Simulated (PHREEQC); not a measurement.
Part of a PHREEQC output (ion-association model, wateq4f.dat) (species under 1e-09 mol/kgw left out):

```
Initial solution 1.

-----------------------------Solution composition------------------------------

	Elements           Molality       Moles

	Cs                6.200e-04   6.200e-04
	K                 7.200e-04   7.200e-04
	P                 2.400e-04   2.400e-04

----------------------------Description of solution----------------------------

                                       pH  =  11.076      Charge balance
                                       pe  =   4.000
                        Activity of water  =   1.000
                 Ionic strength (mol/kgw)  =   1.607e-03
                       Mass of water (kg)  =   1.000e+00
                 Total alkalinity (eq/kg)  =   1.100e-03
                       Temperature (°C)  =  20.00
                  Electrical balance (eq)  =  -1.201e-12
 Percent error, 100*(Cat-|An|)/(Cat+|An|)  =  -0.00
                               Iterations  =   8
                                  Total H  = 1.110135e+02
                                  Total O  = 5.550802e+01

----------------------------Distribution of species----------------------------

                                               Log       Log       Log    mole V
   Species          Molality    Activity  Molality  Activity     Gamma  cm³/mol

   OH-             8.464e-04   8.094e-04    -3.072    -3.092    -0.019     (0)
   H2O             5.551e+01   1.000e+00     1.744    -0.000     0.000     18.05
Cs            6.200e-04
   Cs+             6.200e-04   5.931e-04    -3.208    -3.227    -0.019     (0)
K             7.200e-04
   K+              7.197e-04   6.884e-04    -3.143    -3.162    -0.019     (0)
   KHPO4-          2.660e-07   2.546e-07    -6.575    -6.594    -0.019     (0)
P             2.400e-04
   HPO4-2          2.260e-04   1.897e-04    -3.646    -3.722    -0.076     (0)
   PO4-3           1.366e-05   9.212e-06    -4.864    -5.036    -0.171     (0)
   KHPO4-          2.660e-07   2.546e-07    -6.575    -6.594    -0.019     (0)
   H2PO4-          2.754e-08   2.637e-08    -7.560    -7.579    -0.019     (0)

------------------------------Saturation indices-------------------------------

  Phase               SI** log IAP   log K(293 K,   1 atm)

  H2(g)           -30.15    -33.28   -3.13  H2
  H2O(g)           -1.64     -0.00    1.64  H2O
  O2(g)           -24.61    -27.46   -2.85  O2

**For a gas, SI = log10(fugacity). Fugacity = pressure * phi / 1 atm.
  For ideal gases, phi = 1.
```

Q: What share of the P does its main species hold, and what mean charge does dissolved P carry?

A: HPO4-2 holds 94 % of the P; over all its species the charge per P is -2.06.

Precipitation was switched off in this run. H3PO4, which wateq4f.dat lacks, is added to it with the constant of phreeqc.dat. Rows of some solids may be left out of the saturation table. The pe isn't typed and stays at its default of 4, so the indices of metals, sulfur and redox gases mean little.
